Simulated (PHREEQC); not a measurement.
A made-up water analysis in mg/L, 25 °C, pH 6.97, pe 11.8: Na 0.00634; K 0.0157; Ca 0.0219; Mg 0.00312; Cl 0.0177; S(6) as SO4 0.0181; Alkalinity as HCO3 0.0721; Cd 0.000382; Sr 5.92e-05; Ni 4.91e-05; F 2.87e-05; Li 1.78e-06; Ba 0.000208.

Valence states are taken as typed.

Computed with PHREEQC (ion-association model, wateq4f.dat).

Each row changes one thing in this solution. No solid was allowed to form.

```csv
case,ionic strength (mol/kgw),HCO3- (mol/kgw),CO2 (mol/kgw),CO3-2 (mol/kgw),CaSO4 (mol/kgw),SI of Barite (BaSO4),SI of Otavite (CdCO3)
as made,3.03e-6,1.19e-6,2.87e-7,5.26e-10,2.02e-11,-5.58,-5.66
Mg from 0.00312 to 0.00936 mg/L,3.54e-6,1.19e-6,2.87e-7,5.26e-10,2.02e-11,-5.58,-5.66
temperature from 25 to 10 °C at the same typed pH,3.03e-6,1.26e-6,3.92e-7,3.85e-10,1.74e-11,-5.31,-5.79
pH from 6.97 to 7.97 at the same alkalinity,[?],2.54e-7,6.10e-9,[?],2.02e-11,-5.58,-5.33
all concentrations times 4 at the same typed pH,1.18e-5,[?],1.13e-6,2.09e-9,3.18e-10,[?],[?]
```

Problem. Some entries are withheld; supply them.

Solution. 
- pH from 6.97 to 7.97 at the same alkalinity, ionic strength (mol/kgw): 2.93e-6
- pH from 6.97 to 7.97 at the same alkalinity, CO3-2 (mol/kgw): 1.12e-9
- all concentrations times 4 at the same typed pH, HCO3- (mol/kgw): 4.73e-6
- all concentrations times 4 at the same typed pH, SI of Barite (BaSO4): -4.38
- all concentrations times 4 at the same typed pH, SI of Otavite (CdCO3): -4.46

Away from 25 °C the constants follow the database's enthalpies or fits; those with neither stay at their 25 °C values.
